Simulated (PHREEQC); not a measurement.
Make-up at 25 °C: 0.041 mol (CH3)4NF, 0.1 mol Al2(SO4)3, 0.027 mol NH4HSO4 and 0.017 mol (NH4)2CO3 per kg of water. Closed to the air; pH follows from the charge balance.

All values are PHREEQC results (ion-association model, phreeqc.dat), not measurements.

Give the saturation index SI = log(IAP/K) of Al(OH)3(a) (Al(OH)3), Gibbsite (Al(OH)3), before anything precipitates. Which could form?

Al(OH)3(a) +1.20; Gibbsite +3.89. Supersaturated: Al(OH)3(a), Gibbsite. (pH 5.03.)

Carbamate, which ammonia and carbonate form, is missing from the database. (CH3)4N+ isn't in the database: it is added as a free cation with an ion size of 4 Å. Fluoro complexes past AlF4- and FeF3 are missing from the database.
